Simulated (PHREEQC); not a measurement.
A made-up water analysis in mg/L, 25 °C, pH 7.49, pe 12.6: Na 0.0803; K 0.0277; Ca 0.016; Mg 0.00971; Cl 0.0529; S(6) as SO4 0.11; Alkalinity as HCO3 0.108; Cd 0.000549; Ba 0.00338; B 7.46e-06; Zn 5.72e-05; Si as SiO2 0.000951.

Valence states are taken as typed.

Model: ion-association model, phreeqc.dat, run in PHREEQC.

Question: Give the saturation index SI = log(IAP/K) of Zn(OH)2(e) (Zn(OH)2), Quartz (SiO2), before anything precipitates. Which could form?

Answer: Zn(OH)2(e) -5.60; Quartz -3.82. All of them are undersaturated. (pH 7.49.)
